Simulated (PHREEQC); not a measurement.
PHREEQC input (Pitzer model, pitzer.dat):

```
SOLUTION 1
  temp 25
  units mol/kgw
  pH 7 charge
  Cl 9.14
  Ca 4.4
  Fe 0.17
END
```

Output (species under 1e-10 mol/kgw left out):

```
Initial solution 1.

-----------------------------Solution composition------------------------------

	Elements           Molality       Moles

	Ca                4.400e+00   4.400e+00
	Cl                9.140e+00   9.140e+00
	Fe                1.700e-01   1.700e-01

----------------------------Description of solution----------------------------

                                       pH  =   4.738      Charge balance
                                       pe  =   4.000
    Specific Conductance (µS/cm,  25°C)  = 134597
                        Density (g/cm³)  =   1.32218
                               Volume (L)  =   1.14197
                        Activity of water  =   0.553
                 Ionic strength (mol/kgw)  =   1.371e+01
                       Mass of water (kg)  =   1.000e+00
                 Total alkalinity (eq/kg)  =   1.429e-15
                       Temperature (°C)  =  25.00
                  Electrical balance (eq)  =   2.343e-13
 Percent error, 100*(Cat-|An|)/(Cat+|An|)  =   0.00
                               Iterations  =  14
                         Gamma iterations  =   7
                      Osmotic coefficient  =   2.39552
                         Density of water  =   0.99704
                                  Total H  = 1.110124e+02
                                  Total O  = 5.550622e+01

----------------------------Distribution of species----------------------------

                                                    MacInnes  MacInnes
                                MacInnes       Log       Log       Log    mole V
   Species          Molality    Activity  Molality  Activity     Gamma  cm³/mol

   OH-             3.944e-07   3.064e-10    -6.404    -9.514    -3.110     14.30
   H+              3.944e-07   1.828e-05    -6.404    -4.738     1.666      0.00
   H2O             5.551e+01   5.534e-01     1.744    -0.257     0.000     18.07
Ca            4.400e+00
   Ca+2            4.400e+00   4.926e+02     0.643     2.693     2.049    -11.39
Cl            9.140e+00
   Cl-             9.140e+00   7.743e+00     0.961     0.889    -0.072     20.94
Fe            1.700e-01
   Fe+2            1.700e-01   1.583e+01    -0.770     1.200     1.969    -13.38

------------------------------Saturation indices-------------------------------

  Phase               SI** log IAP   log K(298 K,   1 atm)

  H2O(g)           -1.76     -0.26    1.50  H2O
  Portlandite     -11.14    -16.33   -5.19  Ca(OH)2

**For a gas, SI = log10(fugacity). Fugacity = pressure * phi / 1 atm.
  For ideal gases, phi = 1.
```

No solid was allowed to form. Species that the database lacks are ignored. In brines, pH and single-ion activities rest on the MacInnes convention. Rows of some solids may be left out of the saturation table. The pe isn't typed and stays at its default of 4, so the indices of metals, sulfur and redox gases mean little.
